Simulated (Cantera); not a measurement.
A counterflow diffusion flame at 49000 Pa, nozzles 20 mm apart: fuel side C2H6 : N2 = 1 : 0.24 (molar parts) at 525 K, oxidiser side O2 : N2 = 0.22 : 0.78 (molar parts) at 325 K, fuel mass flux 0.78 times the oxidiser's; mixture-averaged transport, no radiation.

Detailed kinetics in Cantera: GRI-Mech 3.0 (53 species, 325 reactions). GRI-Mech 3.0 has no aromatics or soot, which form on the fuel side of real flames. The maximum strain rate includes the flame's own expansion and is several times the mean.

x: mole fraction; the columns are a selection and need not sum to one.

```
oxidiser flux (kg/m²/s)  max strain (1/s)  mean strain (1/s)  T max (K)  peak x OH  peak x H  peak x NO  peak x CO  peak x C2H2
-----------------------  ----------------  -----------------  ---------  ---------  --------  ---------  ---------  -----------
0.12                                  171               25.5       1984    0.00789   0.00643   0.000207     0.0665       0.0371
0.18                                    …               38.3       1960    0.00765   0.00677          …     0.0659       0.0350
0.28                                    …               59.5       1937    0.00740   0.00710          …     0.0655       0.0326
0.42                                  494               89.3       1911    0.00703   0.00730   0.000134     0.0654       0.0299
0.63                                  702                134       1882    0.00657   0.00736   0.000104     0.0662       0.0268
0.94                                  997                200       1847    0.00596   0.00719    7.36e-5     0.0679       0.0229
1.4                                  1410                298       1797    0.00503   0.00656    4.11e-5     0.0707       0.0176
```

Problem. Some entries are withheld; supply them.

Solution. 
- 0.18, max strain (1/s): 239
- 0.18, peak x NO: 0.000186
- 0.28, max strain (1/s): 348
- 0.28, peak x NO: 0.000161
